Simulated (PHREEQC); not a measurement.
PHREEQC input (ion-association model, phreeqc.dat):

```
SOLUTION 1
  temp 25
  units mmol/kgw
  pH 7 charge
  Br 42
  Ca 21
SOLUTION 2
  temp 25
  units mmol/kgw
  pH 7 charge
  P 17.6
  K 28
  Si 0.022
END
SELECTED_OUTPUT 1
  -reset false
  -pH true
  -pe true
  -ionic_strength true
  -water true
  -totals Br Ca K P Si
  -molalities H+ Ca+2 K+ H4SiO4 PO4-3 Br- OH- O2 HPO4-2 H2PO4-
    H3PO4 CaOH+ CaPO4- CaHPO4 CaH2PO4+ KHPO4- H3SiO4- H2SiO4-2
  -saturation_indices Hydroxyapatite Chalcedony
PRINT
  -reset false
MIX 1
  1 1
  2 0
EQUILIBRIUM_PHASES 1
  O2(g) -0.68 10
END
# ... the last block is repeated for the other 20 points of share of solution B
```

Selected output (columns that matter, 9 of 21 rows; share of solution B added in front):

```
share of solution B	pH	mu	Br	Ca	K	P	Si	m_H+	m_Ca+2	m_K+	m_H4SiO4	m_Br-	si_Hydroxyapatite	si_Chalcedony
0	6.9542	0.063	0.042	0.021	0	0	0	1.3161e-07	0.021	0	0	0.042	-1000	-1000
0.1	6.6951	0.057523	0.0378	0.0189	0.0028	0.00176	2.2e-06	2.3793e-07	0.018085	0.0027992	2.198e-06	0.0378	8.327	-2.1
0.25	6.7433	0.049849	0.0315	0.01575	0.007	0.0044	5.5e-06	2.1149e-07	0.013878	0.006994	5.4944e-06	0.0315	9.4259	-1.7029
0.4	6.8041	0.043146	0.0252	0.0126	0.0112	0.00704	8.8e-06	1.826e-07	0.0099537	0.011182	8.7899e-06	0.0252	9.8852	-1.4996
0.5	6.8529	0.039495	0.021	0.0105	0.014	0.0088	1.1e-05	1.6253e-07	0.0075664	0.013967	1.0986e-05	0.021	10.011	-1.4031
0.6	6.908	0.036769	0.0168	0.0084	0.0168	0.01056	1.32e-05	1.4271e-07	0.0054298	0.016744	1.3181e-05	0.0168	9.9881	-1.3243
0.75	6.9969	0.034912	0.0105	0.00525	0.021	0.0132	1.65e-05	1.16e-07	0.0028129	0.02089	1.6471e-05	0.0105	9.5437	-1.2277
0.9	7.0808	0.035902	0.0042	0.0021	0.0252	0.01584	1.98e-05	9.5754e-08	0.00092805	0.025004	1.9758e-05	0.0042	7.9677	-1.1486
1	7.1282	0.037861	0	0	0.028	0.0176	2.2e-05	8.6056e-08	0	0.02773	2.1947e-05	0	-1000	-1.1028
```

Along this series the solution becomes supersaturated in solids that the run did not let form, among them Hydroxyapatite. Species that the database lacks are ignored.
